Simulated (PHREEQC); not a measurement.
Make-up at 25 °C: 47 mmol/kgw Zn(NO3)2. Closed to the air; pH follows from the charge balance.

The numbers come from PHREEQC with the ion-association model, wateq4f.dat.

Task: Give the saturation index SI = log(IAP/K) of Zincite(c) (ZnO), Zn(OH)2-e (Zn(OH)2), Zn(OH)2-a (Zn(OH)2), before anything precipitates. Which could form?

Result: Zincite(c) -2.21; Zn(OH)2-e -2.57; Zn(OH)2-a -3.52. All of them are undersaturated. (pH 5.35.)

A positive SI says that a solid can form, not how fast.
